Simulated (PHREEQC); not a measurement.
# Brine

Make-up at 25 °C: 0.89 mol MgSO4, 0.032 mol Na2SO4 and 2 mol LiCl per kg of water. Closed to the air; pH follows from the charge balance.

Model: Pitzer model, pitzer.dat, run in PHREEQC.

Problem. Give the saturation index SI = log(IAP/K) of Thenardite (Na2SO4), Hexahydrite (MgSO4:6H2O), Brucite (Mg(OH)2), Epsomite (MgSO4:7H2O), before anything precipitates. Which could form?

Solution. Thenardite -3.92; Hexahydrite -0.94; Brucite -4.99; Epsomite -0.71. All of them are undersaturated.
